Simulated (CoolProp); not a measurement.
The fluid at 511.95 K and 0.321 MPa is throttled through a valve to 0.00904 MPa with no heat exchange. The same conditions are run with several fluids, on thermodynamics alone (safety and materials aside).

Model: reference Helmholtz-energy equation of state of each fluid (sulfur hexafluoride: Guder 2009; nitrogen: Span 2000; water: Wagner 2002; normal hydrogen: Leachman 2009; acetone: Lemmon 2006), in CoolProp.

```csv
fluid,temperature change (K),final density (kg/m³)
sulfur hexafluoride,-0.7,0.311
nitrogen,-0.1,0.0595
water,-5.7,0.0387
normal hydrogen,+0.2,0.00428
acetone,-3.6,0.124
```
